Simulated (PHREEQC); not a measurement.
PHREEQC input (ion-association model, phreeqc.dat):

```
SOLUTION 1
  temp 15
  units mol/kgw
  pH 7 charge
  Cl 0.400562
  Cd 0.2
  Na 8.2e-05
  C(4) 0.03
END
```

Output (species under 1e-10 mol/kgw left out):

```
Initial solution 1.

-----------------------------Solution composition------------------------------

	Elements           Molality       Moles

	C(4)              3.000e-02   3.000e-02
	Cd                2.000e-01   2.000e-01
	Cl                4.006e-01   4.006e-01
	Na                8.200e-05   8.200e-05

----------------------------Description of solution----------------------------

                                       pH  =   3.375      Charge balance
                                       pe  =   4.000
    Specific Conductance (µS/cm,  15°C)  = 9649
                        Density (g/cm³)  =   1.03133
                               Volume (L)  =   1.00648
                        Activity of water  =   0.993
                 Ionic strength (mol/kgw)  =   2.035e-01
                       Mass of water (kg)  =   1.000e+00
                 Total alkalinity (eq/kg)  =  -4.800e-04
                       Total CO2 (mol/kg)  =   3.000e-02
                       Temperature (°C)  =  15.00
                  Electrical balance (eq)  =   1.230e-17
 Percent error, 100*(Cat-|An|)/(Cat+|An|)  =   0.00
                               Iterations  =  10
                                  Total H  = 1.110130e+02
                                  Total O  = 5.556626e+01

----------------------------Distribution of species----------------------------

                                               Log       Log       Log    mole V
   Species          Molality    Activity  Molality  Activity     Gamma  cm³/mol

   H+              5.274e-04   4.216e-04    -3.278    -3.375    -0.097      0.00
   H2O             5.551e+01   9.931e-01     1.744    -0.003     0.000     18.03
C(4)          3.000e-02
   CO2             2.993e-02   3.136e-02    -1.524    -1.504     0.020     33.93
   HCO3-           3.765e-05   2.817e-05    -4.424    -4.550    -0.126     24.66
   (CO2)2          1.214e-05   1.273e-05    -4.916    -4.895     0.020     67.86
   CdHCO3+         9.710e-06   7.276e-06    -5.013    -5.138    -0.125     (0)
   NaHCO3          9.863e-10   1.034e-09    -9.006    -8.986     0.020      1.80
Cd            2.000e-01
   CdCl+           1.252e-01   9.379e-02    -0.902    -1.028    -0.125      4.38
   CdCl2           4.470e-02   4.685e-02    -1.350    -1.329     0.020     23.14
   Cd+2            2.591e-02   8.169e-03    -1.586    -2.088    -0.501    -18.54
   CdCl3-          4.201e-03   3.148e-03    -2.377    -2.502    -0.125     78.00
   CdHCO3+         9.710e-06   7.276e-06    -5.013    -5.138    -0.125     (0)
   CdOHCl          6.985e-08   7.320e-08    -7.156    -7.136     0.020     (0)
   CdOH+           9.916e-10   7.430e-10    -9.004    -9.129    -0.125     (0)
   Cd2OH+3         4.541e-10   3.382e-11    -9.343   -10.471    -1.128     (0)
Cl            4.006e-01
   Cl-             1.734e-01   1.245e-01    -0.761    -0.905    -0.144     18.04
   CdCl+           1.252e-01   9.379e-02    -0.902    -1.028    -0.125      4.38
   CdCl2           4.470e-02   4.685e-02    -1.350    -1.329     0.020     23.14
   CdCl3-          4.201e-03   3.148e-03    -2.377    -2.502    -0.125     78.00
   CdOHCl          6.985e-08   7.320e-08    -7.156    -7.136     0.020     (0)
Na            8.200e-05
   Na+             8.200e-05   6.154e-05    -4.086    -4.211    -0.125     -1.50
   NaHCO3          9.863e-10   1.034e-09    -9.006    -8.986     0.020      1.80

------------------------------Saturation indices-------------------------------

  Phase               SI** log IAP   log K(288 K,   1 atm)

  Cd(OH)2          -8.99      4.66   13.65  Cd(OH)2
  CO2(g)           -0.16     -1.50   -1.34  CO2
  H2(g)           -14.78    -17.86   -3.07  H2
  H2O(g)           -1.77     -0.00    1.77  H2O
  Halite           -6.68     -5.12    1.56  NaCl
  O2(g)           -57.20    -60.01   -2.81  O2
  Otavite          -1.59    -13.69  -12.10  CdCO3

**For a gas, SI = log10(fugacity). Fugacity = pressure * phi / 1 atm.
  For ideal gases, phi = 1.
```

This is a speciation only: nothing precipitates in the calculation. Rows of some solids may be left out of the saturation table. The pe isn't typed and stays at its default of 4, so the indices of metals, sulfur and redox gases mean little. The printed conductance leaves out ions that have no diffusion coefficient in the database. Solids whose constants lack an enthalpy keep their 25 °C log K in the table.
